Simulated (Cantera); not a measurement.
## Reactions in the system Cl-H-Ti

Cantera with NASA thermochemical tables; ideal gases at 1 bar, condensed phases pure. Values are per mole of reaction as written; species without (g) are pure solids or liquids, kept so even where they would boil at 1 bar.

HCl(g) + TiCl2 → H(g) + TiCl3(g)

| T (K) | ΔH° (kJ) | ΔS° (J/K) | ΔG° (kJ) | log10 K |
|---|---|---|---|---|
| 400 | 286.0 | 156.1 | 223.6 | -29.20 |
| 550 | 285.6 | 155.1 | 200.3 | -19.02 |
| 700 | 284.9 | 154.1 | 177.1 | -13.21 |
| 850 | 283.9 | 152.8 | 154.0 | -9.47 |
| 1000 | 282.5 | 151.3 | 131.2 | -6.85 |
| 1150 | 280.5 | 149.4 | 108.7 | -4.94 |
| 1300 | 278.0 | 147.3 | 86.4 | -3.47 |
